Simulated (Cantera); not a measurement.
What does this Cantera script print?

```python
import numpy as np
import cantera as ct

gas_names = """
    C CCL CCL2 CCL3 CCL4 CH CHCL CHCL3 CH2 CH2CL2 CH3 CH3CL CH4 C2 C2CL2 C2CL4 C2CL6 C2H C2HCL
    C2H2,acetylene C2H2,vinylidene C2H3,vinyl C2H4 C2H5 C2H6 C3 C3H3,propargyl C3H4,allene C3H4,propyne
    C3H4,cyclo- C3H5,allyl C3H6,propylene C3H6,cyclo- C3H7,n-propyl C3H7,i-propyl C3H8 C4 C4H2
    C4H4,1,3-cyclo- C4H6,butadiene C4H6,2-butyne C4H6,cyclo- C4H8,1-butene C4H8,cis2-buten
    C4H8,tr2-butene C4H8,isobutene C4H8,cyclo- C4H9,n-butyl C4H9,i-butyl C4H9,s-butyl C4H9,t-butyl
    C4H10,isobutane C4H10,n-butane C5 C5H6,1,3cyclo- C5H8,cyclo- C5H10,1-pentene C5H10,cyclo-
    C5H11,pentyl C5H11,t-pentyl C5H12,n-pentane C5H12,i-pentane CH3C(CH3)2CH3 C6H2 C6H5,phenyl C6H6
    C6H10,cyclo- C6H12,1-hexene C6H12,cyclo- C6H13,n-hexyl C7H7,benzyl C7H8 C7H14,1-heptene
    C7H15,n-heptyl C7H16,n-heptane C8H8,styrene C8H10,ethylbenz C8H16,1-octene C8H17,n-octyl
    C8H18,isooctane C8H18,n-octane C9H19,n-nonyl C10H8,naphthale C10H21,n-decyl C12H9,o-bipheny
    C12H10,bipheny CL CL2 H HCL H2 Si SiC SiC2 SiC4H12 SiCL SiCL2 SiCL3 SiCL4 SiH SiHCL3 SiH2 SiH2CL2
    SiH3 SiH3CL SiH4 Si2 Si2C Si3
""".split()
cond_names = """
    C(gr) C6H6(L) C7H8(L) C8H18(L),n-octa Si(cr) Si(L) SiC(b)
""".split()


def load(file, names, dense=False):
    # The tables refer to 1 bar. Condensed volumes are neglected.
    table = {s.name: s for s in ct.Species.list_from_file(file)}
    out = []
    for n in names:
        d = dict(table[n].input_data)
        d["thermo"] = dict(d["thermo"], **{"reference-pressure": 1e5})
        if dense:
            d["equation-of-state"] = {"model": "constant-volume", "density": "1e6 g/cm^3"}
        out.append(ct.Species.from_dict(d))
    return out


gas = ct.Solution(thermo="ideal-gas", species=load("nasa_gas.yaml", gas_names))
cond = {s.name: ct.Solution(thermo="fixed-stoichiometry", species=[s], name=s.name)
        for s in load("nasa_condensed.yaml", cond_names, dense=True)}
atoms = {
    'CH3SiH3': {'C': 1, 'H': 6, 'Si': 1},
    'HCl': {'H': 1, 'CL': 1},
    'H2': {'H': 2},
}
top_T = {'C(gr)': 4500, 'SiC(b)': 3050}  # K; cautious upper limits of use, not melting points


def equilibrate(T, P, feed):
    n = {}
    for name, mol in feed.items():
        for a, k in atoms[name].items():
            n[a] = n.get(a, 0.0) + k * mol
    gas.TPX = T, P, n
    mass = sum(n.values()) * gas.mean_molecular_weight
    gas.equilibrate("TP")
    valid = [c for c in cond.values() if c.min_temp <= T <= top_T.get(c.name, c.max_temp)]
    mix = ct.Mixture([(gas, mass / gas.mean_molecular_weight)] + [(c, 0.0) for c in valid])
    mix.T, mix.P = T, P
    mix.equilibrate("TP", solver="vcs", rtol=1e-11, max_steps=5000)
    return mix


results = []
feed = {'CH3SiH3': 1, 'HCl': 0.036, 'H2': 6.5}  # mol
T = 1523  # K
P = 1333.22  # Pa
mix = equilibrate(T, P, feed)
results.append((T, P, feed, dict(zip(mix.species_names, mix.species_moles))))
x = sorted(zip(gas.X, gas.species_names), reverse=True)
print(f"T = {T:g} K  P = {P:g} Pa  gas = {mix.phase_moles(0):.4g} mol")
print("   x: " + "  ".join(f"{s} {v:.3e}" for v, s in x if v > 1e-05))
print("   condensed (mol): " + ("  ".join(f"{mix.phase(i).name} {mix.phase_moles(i):.4g}"
      for i in range(1, mix.n_phases) if mix.phase_moles(i) > 1e-12) or "none"))
```

It prints:

```
T = 1523 K  P = 1333.22 Pa  gas = 9.537 mol
   x: H2 9.960e-01  HCL 3.767e-03  H 1.998e-04
   condensed (mol): SiC(b) 1
```

Equilibrium computed with Cantera from the NASA thermochemical tables; the gas is ideal and each condensed phase is pure. The feed counts by its element totals alone.
